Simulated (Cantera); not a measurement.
Input: 1 mol SF6, 2.1 mol H2O, 5.5 mol O2, equilibrated at 1075 K and 34.0 bar.

Cantera equilibrium calculation (NASA polynomials, part measured and part estimated; ideal gas, pure solids and liquids). Candidate condensed phases: H2O, H2SO4, S; 43 gas species. The ideal-gas law is rough above about 30 bar. Rates play no part.

Base state: O2 0.515, HF 0.392, SO2F2 0.0841, SO3 0.00703, SO2 0.00211, HSO3F 0.000162, H2F2 0.000161, H2O 3.57e-5 (mole fractions); condensed: gas only.

Task: What changes in the equilibrium state with this change: temperature from 1075 K to 2050 K?

Result: 
```csv
species,before,after
O2,0.515,0.507
HF,0.392,0.381
SO2F2,0.0841,0.0639
F,4.88e-9,0.0212
SO2,0.00211,0.0195
SF4,<1e-9,0.000161
O,<1e-9,0.000119
SOF2,1.09e-7,0.00666
F2,<1e-9,5.54e-5
FO,<1e-9,4.50e-5
```
The tables' values for SOF2, SF3 are old estimates; treat these amounts as uncertain.

Task: What changes in the equilibrium state with this change: temperature from 1075 K to 2825 K?

Result: 
```
species   before     after
-------  -------  --------
O2         0.515     0.440
HF         0.392     0.335
F        4.88e-9     0.138
SO2F2     0.0841  0.000525
SO2      0.00211    0.0765
O          <1e-9   0.00681
SO         <1e-9  0.000584
FO         <1e-9  0.000406
F2         <1e-9  0.000153
SF2        <1e-9  0.000124
```
The tables' values for SOF2, SF3 are old estimates; treat these amounts as uncertain.
